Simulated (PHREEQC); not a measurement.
Model water analysis in mg/L, 25 °C, pH 6.39, pe -1.6:

| constituent | mg/L |
|---|---|
| Na | 7.14 |
| K | 7.14 |
| Ca | 4.18 |
| Mg | 1.13 |
| Cl | 16 |
| S(6) as SO4 | 3.52 |
| Alkalinity as HCO3 | 15.4 |
| Ba | 0.754 |
| N(-3) as NH4 | 0.36 |

Na is adjusted to close the charge balance.
Valence states are taken as typed.

The numbers come from PHREEQC with the ion-association model, wateq4f.dat.

| Property | Value |
|---|---|
| ionic strength | 0.000966 mol/kgw |

| species | molality | activity | log γ |
|---|---|---|---|
| Cl- | 0.000451 | 0.000436 | -0.015 |
| Na+ | 0.000262 | 0.000253 | -0.015 |
| HCO3- | 0.000252 | 0.000244 | -0.015 |
| CO2 | 0.000223 | 0.000223 | 0.000 |
| K+ | 0.000183 | 0.000176 | -0.015 |
| Ca+2 | 0.000103 | 9.01e-5 | -0.060 |
| Mg+2 | 4.61e-5 | 4.01e-5 | -0.060 |
| SO4-2 | 3.56e-5 | 3.10e-5 | -0.060 |
| NH4+ | 1.99e-5 | 1.92e-5 | -0.015 |
| Ba+2 | 5.41e-6 | 4.70e-6 | -0.060 |
| CaSO4 | 5.57e-7 | 5.57e-7 | 0.000 |
| H+ | 4.21e-7 | 4.07e-7 | -0.015 |
| MgSO4 | 2.92e-7 | 2.92e-7 | 0.000 |
| CaHCO3+ | 2.90e-7 | 2.80e-7 | -0.015 |
| MgHCO3+ | 1.18e-7 | 1.14e-7 | -0.015 |

This is a speciation only: nothing precipitates in the calculation. The solution is supersaturated, for example in Barite, so a real one may precipitate; this is no full list. Complexes and solids missing from the database can't appear.
